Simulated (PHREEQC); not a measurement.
PHREEQC input (ion-association model, phreeqc.dat):

```
SOLUTION 1
  temp 25
  units mol/kgw
  pH 7 charge
  F 0.662
  Si 0.11
END
```

Output (species under 1e-08 mol/kgw left out):

```
Initial solution 1.

-----------------------------Solution composition------------------------------

	Elements           Molality       Moles

	F                 6.620e-01   6.620e-01
	Si                1.100e-01   1.100e-01

----------------------------Description of solution----------------------------

                                       pH  =   0.772      Charge balance
                                       pe  =   4.000
    Specific Conductance (µS/cm,  25°C)  = 56908
                        Density (g/cm³)  =   1.00791
                               Volume (L)  =   1.00803
                        Activity of water  =   0.994
                 Ionic strength (mol/kgw)  =   3.254e-01
                       Mass of water (kg)  =   1.000e+00
                 Total alkalinity (eq/kg)  =  -6.620e-01
                       Temperature (°C)  =  25.00
                  Electrical balance (eq)  =   4.679e-11
 Percent error, 100*(Cat-|An|)/(Cat+|An|)  =   0.00
                               Iterations  =  19
                                  Total H  = 1.112470e+02
                                  Total O  = 5.551251e+01

----------------------------Distribution of species----------------------------

                                               Log       Log       Log    mole V
   Species          Molality    Activity  Molality  Activity     Gamma  cm³/mol

   H+              2.169e-01   1.691e-01    -0.664    -0.772    -0.108      0.00
   H2O             5.551e+01   9.942e-01     1.744    -0.003     0.000     18.07
F             6.620e-01
   SiF6-2          1.084e-01   2.719e-02    -0.965    -1.566    -0.601     44.60
   HF              1.136e-02   1.224e-02    -1.945    -1.912     0.033     12.50
   F-              7.236e-05   4.829e-05    -4.140    -4.316    -0.176     -0.81
   HF2-            3.099e-06   2.268e-06    -5.509    -5.644    -0.135     22.57
Si            1.100e-01
   SiF6-2          1.084e-01   2.719e-02    -0.965    -1.566    -0.601     44.60
   H4SiO4          1.573e-03   1.695e-03    -2.803    -2.771     0.033     52.08

------------------------------Saturation indices-------------------------------

  Phase               SI** log IAP   log K(298 K,   1 atm)

  Chalcedony        0.79     -2.77   -3.55  SiO2
  H2(g)            -9.59    -12.69   -3.10  H2
  H2O(g)           -1.51     -0.00    1.50  H2O
  O2(g)           -64.10    -67.00   -2.89  O2
  Quartz            1.21     -2.77   -3.98  SiO2
  SiO2(a)          -0.05     -2.77   -2.71  SiO2

**For a gas, SI = log10(fugacity). Fugacity = pressure * phi / 1 atm.
  For ideal gases, phi = 1.
```

No solid was allowed to form. The solution is supersaturated, for example in Quartz (slow to form), Chalcedony (slow to form), so a real one may precipitate; this is no full list. SiF6-2 is the database's only silicon fluoride. Rows of some solids may be left out of the saturation table. The pe isn't typed and stays at its default of 4, so the indices of metals, sulfur and redox gases mean little. The printed conductance leaves out ions that have no diffusion coefficient in the database.
